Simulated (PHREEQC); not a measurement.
0.18 mol of Quartz (SiO2) reacts with 1 kg of water at 25 °C by the database's rate law, with 23 m² per mol, salt factor 1. Oxygen is held at 0.21 atm. The system is closed to CO2. Precipitation was switched off in this run.

Model: ion-association model, phreeqc.dat, run in PHREEQC.

| time (s) | pH | dissolved Si (mol/kgw) | SI of Quartz |
|---|---|---|---|
| 40000 | 7.00 | 3.36e-9 | -4.49 |
| 63400 | 7.00 | 5.33e-9 | -4.29 |
| 100000 | 7.00 | 8.41e-9 | -4.10 |
| 252000 | 7.00 | 2.12e-8 | -3.69 |
| 400000 | 7.00 | 3.36e-8 | -3.49 |
| 634000 | 7.00 | 5.33e-8 | -3.29 |
| 1590000 | 7.00 | 1.34e-7 | -2.89 |
| 2520000 | 7.00 | 2.12e-7 | -2.69 |
| 4000000 | 7.00 | 3.36e-7 | -2.49 |
| 6340000 | 7.00 | 5.32e-7 | -2.29 |
| 1.00e7 | 6.99 | 8.37e-7 | -2.10 |
| 2.52e7 | 6.99 | 2.10e-6 | -1.70 |
| 4.00e7 | 6.99 | 3.31e-6 | -1.50 |
